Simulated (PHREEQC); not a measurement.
Solution (70 °C): 1.4 mol LiI, 5.1e-05 mol H4SiO4 and 0.0044 mol LiOH per kg of water. Closed to the air; pH follows from the charge balance.

The numbers come from PHREEQC with the ion-association model, wateq4f.dat.

**Question.** The ionic strength comes out as 1.40 mol/kgw. What activity coefficients do H3SiO4-, I-, H2SiO4-2, Li+, OH- get?

**Answer.** H3SiO4- 0.56, I- 0.86, H2SiO4-2 0.14, Li+ 0.64, OH- 0.53.

No solid was allowed to form. Ionic strength above about 0.7 mol/kgw puts this run outside the model's range. Constants without temperature data keep their 25 °C values here.
